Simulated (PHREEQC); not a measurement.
Acid mine or pickling water

Synthetic water in mg/kgw, 20 °C, pH 2.45, pe 8:

```json
[
 {"constituent": "Na", "mg/kgw": "130"},
 {"constituent": "K", "mg/kgw": "332"},
 {"constituent": "Ca", "mg/kgw": "89.6"},
 {"constituent": "Mg", "mg/kgw": "87.2"},
 {"constituent": "Cl", "mg/kgw": "334"},
 {"constituent": "S(6) as SO4", "mg/kgw": "1150"},
 {"constituent": "Ni", "mg/kgw": "15.4"},
 {"constituent": "Sr", "mg/kgw": "0.63"}
]
```

Cl is adjusted to close the charge balance.
Valence states are taken as typed.

The numbers come from PHREEQC with the ion-association model, wateq4f.dat.

Question: Give the saturation index SI = log(IAP/K) of Mirabilite (Na2SO4:10H2O), Gypsum (CaSO4:2H2O), Celestite (SrSO4), Epsomite (MgSO4:7H2O), Morenosite (NiSO4:7H2O), before anything precipitates. Which could form?

Answer: Mirabilite -5.70; Gypsum -0.90; Celestite -1.34; Epsomite -3.10; Morenosite -4.02. All of them are undersaturated. (pH 2.45.)
